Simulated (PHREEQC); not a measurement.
# Cooling-tower water

A made-up water analysis in mg/L, 20 °C, pH 7.62, pe 0.6:

```tsv
constituent	mg/L
Na	75.3
K	0.776
Ca	603
Mg	36.1
Cl	127
S(6) as SO4	166
Alkalinity as HCO3	527
N(-3) as NH4	1.79
Fe(2)	27.7
```

Valence states are taken as typed.

Computed with PHREEQC (ion-association model, phreeqc.dat).

Question: Give the saturation index SI = log(IAP/K) of Melanterite (FeSO4:7H2O), Gypsum (CaSO4:2H2O), before anything precipitates. Which could form?

Answer: Melanterite -4.81; Gypsum -0.87. All of them are undersaturated. (pH 7.62.)

A positive SI says that a solid can form, not how fast.
